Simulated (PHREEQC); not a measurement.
A made-up water analysis in mg/kgw, 70 °C, pH 6.87, pe -1.4: Na 0.145; K 0.0886; Ca 0.401; Mg 0.161; Cl 0.726; S(6) as SO4 0.721; Alkalinity as HCO3 0.423; Br 0.0346; B 6.83e-05; F 8.08e-05; Sr 0.00141; Ba 0.00943; Mn(2) 0.0397.

Cl is adjusted to close the charge balance.
Valence states are taken as typed.

Model: ion-association model, wateq4f.dat, run in PHREEQC.

```
quantity                      before    after
---------------------------  -------  -------
HCO3- (mol/kgw)              5.90e-6  5.58e-6
CO2 (mol/kgw)                1.60e-6  1.57e-6
MgSO4 (mol/kgw)              2.90e-8  3.18e-8
CaSO4 (mol/kgw)              1.97e-8  2.03e-8
MgOH+ (mol/kgw)              5.87e-9  8.20e-9
CO3-2 (mol/kgw)              3.36e-9  3.20e-9
SI of Barite (BaSO4)           -2.77    -2.79
SI of Rhodochrosite (MnCO3)    -3.39    -3.40
```

Question: What was changed between the two runs?
A. Ba from 0.00943 to 0.00471 mg/kgw
B. all concentrations times 2 at the same typed pH
C. temperature from 70 to 75 °C at the same typed pH

Answer: C, temperature from 70 to 75 °C at the same typed pH

No solid was allowed to form. Away from 25 °C the constants follow the database's enthalpies or fits; those with neither stay at their 25 °C values. Real BF4- forms and hydrolyses slowly; the run takes it at equilibrium.
